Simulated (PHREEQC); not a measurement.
Predominance of Fe at 25 °C: total Fe 0.0008 mol/kgw, in an inert sodium salt; pH is set by adding NaOH or an inert acid, and the ionic strength runs from 0.10 to 0.42 mol/kgw over the map. No CO2 enters from the air. The second axis is log10 of total P in mol/kgw; Fe is present as Fe(3), under 0.21 atm of O2. Solids allowed: Hematite, Strengite. Others were left out.  Each point names the form that holds most of the Fe.

Computed with PHREEQC (ion-association model, wateq4f.dat).

```
log total P | pH from 1 to 9 in steps of 0.67
  -1.2 | C B B B A A A A A A A A A
 -1.53 | C B B B A A A A A A A A A
 -1.87 | C B B A A A A A A A A A A
  -2.2 | C B A A A A A A A A A A A
 -2.53 | C A A A A A A A A A A A A
 -2.87 | C A A A A A A A A A A A A
  -3.2 | A A A A A A A A A A A A A
 -3.53 | A A A A A A A A A A A A A
 -3.87 | A A A A A A A A A A A A A
  -4.2 | A A A A A A A A A A A A A
 -4.53 | A A A A A A A A A A A A A
 -4.87 | A A A A A A A A A A A A A
  -5.2 | A A A A A A A A A A A A A
```

Key: A = Hematite (solid), B = Strengite (solid), C = FeH2PO4+2.

Phases and species missing from the database can't appear, and slow reactions may keep a real system off this map. H3PO4, which wateq4f.dat lacks, is added to it with the constant of phreeqc.dat.
